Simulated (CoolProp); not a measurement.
The fluid at 293.15 K and 0.867 MPa expands adiabatically to 0.094 MPa with isentropic efficiency 0.8. The same conditions are run with several fluids, on thermodynamics alone (safety and materials aside).

The numbers come from the reference Helmholtz-energy equation of state of each fluid (CHF3 (R23): Penoncello 2003; oxygen: Schmidt 1985; hydrogen sulfide: Lemmon 2006; ethane: Bücker 2006; dry air: Lemmon 2000) in CoolProp. Blends and air are pseudo-pure fits.

```tsv
fluid	work (kJ/kg)	final temperature (K)	final phase	final density (kg/m³)
CHF3 (R23)	48.1	210.9	gas	3.85
oxygen	99.5	182.3	gas	1.99
hydrogen sulfide	95.9	211.4	two-phase, vapour fraction 0.949	1.96
ethane	113	212.3	gas	1.63
dry air	110	182.0	gas	1.80
```
